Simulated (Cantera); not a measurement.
Feed: 1 mol acetone, 8 mol H2, held at 2098.15 K and 1000 Pa.

These are equilibrium values from Cantera (NASA tables, ideal gas, pure condensed phases), not measurements of a reactor. The feed counts by its element totals alone. Kinetics and transport are ignored.

```tsv
species	before	after
H2	0.888	0.907
CO	0.0821	0.0640
H2O	5.89e-8	0.0136
H	0.0290	<1e-9
CH4	2.61e-6	0.0111
CO2	1.10e-9	0.00405
C2H2 (acetylene)	0.00127	<1e-9
C(graphite), mol	1.97	2.08
```
Gas species are given as mole fractions.

Q: Name the change that produced these shifts.
A) temperature from 2098.15 K to 800 K
B) pressure from 1000 Pa to 101000 Pa
C) pressure from 1000 Pa to 1900 Pa
D) temperature from 2098.15 K to 1323 K

A: A, temperature from 2098.15 K to 800 K
